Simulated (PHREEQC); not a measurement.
Part of a PHREEQC output (ion-association model, wateq4f.dat) (species under 1e-09 mol/kgw left out):

```
Initial solution 1.

-----------------------------Solution composition------------------------------

	Elements           Molality       Moles

	Ca                3.100e-03   3.100e-03
	Cl                6.200e-03   6.200e-03
	Se(6)             2.100e-02   2.100e-02

----------------------------Description of solution----------------------------

                                       pH  =   1.548      Charge balance
                                       pe  =   4.000
                        Activity of water  =   0.999
                 Ionic strength (mol/kgw)  =   5.496e-02
                       Mass of water (kg)  =   1.000e+00
                 Total alkalinity (eq/kg)  =  -4.200e-02
                       Temperature (°C)  =  25.00
                  Electrical balance (eq)  =   8.119e-16
 Percent error, 100*(Cat-|An|)/(Cat+|An|)  =   0.00
                               Iterations  =   9
                                  Total H  = 1.110544e+02
                                  Total O  = 5.559022e+01

----------------------------Distribution of species----------------------------

                                               Log       Log       Log    mole V
   Species          Molality    Activity  Molality  Activity     Gamma  cm³/mol

   H+              3.333e-02   2.833e-02    -1.477    -1.548    -0.071      0.00
   H2O             5.551e+01   9.989e-01     1.744    -0.000     0.000     18.07
Ca            3.100e-03
   Ca+2            3.100e-03   1.429e-03    -2.509    -2.845    -0.336     (0)
Cl            6.200e-03
   Cl-             6.200e-03   5.001e-03    -2.208    -2.301    -0.093     (0)
Se(6)         2.100e-02
   SeO4-2          1.233e-02   5.460e-03    -1.909    -2.263    -0.354     (0)
   HSeO4-          8.668e-03   7.071e-03    -2.062    -2.151    -0.088     (0)

------------------------------Saturation indices-------------------------------

  Phase               SI** log IAP   log K(298 K,   1 atm)

  H2(g)           -11.10    -14.25   -3.15  H2
  H2O(g)           -1.51     -0.00    1.51  H2O
  O2(g)           -61.00    -63.89   -2.89  O2
  Portlandite     -22.55      0.25   22.80  Ca(OH)2

**For a gas, SI = log10(fugacity). Fugacity = pressure * phi / 1 atm.
  For ideal gases, phi = 1.
```

Q: What share of the Se does its main species hold, and what mean charge does dissolved Se carry?

A: SeO4-2 holds 59 % of the Se; over all its species the charge per Se is -1.59.

No solid was allowed to form. Rows of some solids may be left out of the saturation table. The pe isn't typed and stays at its default of 4, so the indices of metals, sulfur and redox gases mean little.
